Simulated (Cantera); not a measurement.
Stirred combustor or abatement burner

A perfectly stirred reactor is fed with C2H6 : O2 : N2 = 1 : 7 : 26.3 (molar parts), equivalence ratio 0.50, at 750 Torr; it is adiabatic with a 325 K inlet, and is followed from long to short residence time, starting on the burning branch (τ in s: 0.17, 0.065, 0.025, 0.0097, 0.0038, 0.0015, 0.00056, 0.00022, 8.5e-05, 3.3e-05, 1.3e-05).

Computed with Cantera and GRI-Mech 3.0 (53 species, 325 reactions).

```json
[
 {"τ (s)": "0.17", "T (K)": "1522", "x C2H6": "2.44e-6", "x O2": "0.101", "x CO": "0.000287", "x C2H": "2.28e-10", "x CH4": "1.15e-7"},
 {"τ (s)": "0.065", "T (K)": "1518", "x C2H6": "4.56e-6", "x O2": "0.101", "x CO": "0.000550", "x C2H": "3.65e-10", "x CH4": "2.07e-7"},
 {"τ (s)": "0.025", "T (K)": "1512", "x C2H6": "8.51e-6", "x O2": "0.101", "x CO": "0.00106", "x C2H": "5.36e-10", "x CH4": "4.14e-7"},
 {"τ (s)": "0.0097", "T (K)": "1500", "x C2H6": "1.62e-5", "x O2": "0.101", "x CO": "0.00205", "x C2H": "7.04e-10", "x CH4": "9.58e-7"},
 {"τ (s)": "0.0038", "T (K)": "1478", "x C2H6": "3.24e-5", "x O2": "0.102", "x CO": "0.00405", "x C2H": "8.17e-10", "x CH4": "2.69e-6"},
 {"τ (s)": "0.0015", "T (K)": "1434", "x C2H6": "7.76e-5", "x O2": "0.105", "x CO": "0.00857", "x C2H": "8.38e-10", "x CH4": "1.07e-5"},
 {"τ (s)": "0.00056", "T (K)": "325", "x C2H6": "0.0292", "x O2": "0.204", "x CO": "<1e-12", "x C2H": "<1e-12", "x CH4": "<1e-12"},
 {"τ (s)": "0.00022", "T (K)": "325", "x C2H6": "0.0292", "x O2": "0.204", "x CO": "<1e-12", "x C2H": "<1e-12", "x CH4": "<1e-12"},
 {"τ (s)": "8.5e-5", "T (K)": "325", "x C2H6": "0.0292", "x O2": "0.204", "x CO": "<1e-12", "x C2H": "<1e-12", "x CH4": "<1e-12"},
 {"τ (s)": "3.3e-5", "T (K)": "325", "x C2H6": "0.0292", "x O2": "0.204", "x CO": "<1e-12", "x C2H": "<1e-12", "x CH4": "<1e-12"},
 {"τ (s)": "1.3e-5", "T (K)": "325", "x C2H6": "0.0292", "x O2": "0.204", "x CO": "<1e-12", "x C2H": "<1e-12", "x CH4": "<1e-12"}
]
```
x: mole fraction; the columns are a selection and need not sum to one.
